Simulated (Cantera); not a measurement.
A perfectly stirred reactor is fed with C2H6 : O2 : N2 = 1 : 2.06 : 7.74 (molar parts), at 0.257 atm; it is adiabatic with a 575 K inlet, and is followed from long to short residence time, starting on the burning branch (τ in s: 0.065, 0.025, 0.0097, 0.0037, 0.0014, 0.00056, 0.00022, 8.3e-05, 3.2e-05).

Cantera simulation using GRI-Mech 3.0 (53 species, 325 reactions); the numbers are that mechanism's predictions, not measurements.

One state of this run: T (K) = 1981; x C2H6 = 2.23e-5; x O2 = 0.000933; x O = 3.44e-5; x HCN = 0.000436; x C2H4 = 3.65e-5; x HO2 = 1.26e-7; x N2O = 6.33e-8. x: mole fraction; the columns are a selection and need not sum to one.

### Question
Which value of τ (s) does it belong to?
(A) 0.065
(B) 0.025
(C) 0.0097
(D) 0.00056

### Answer
C, 0.0097
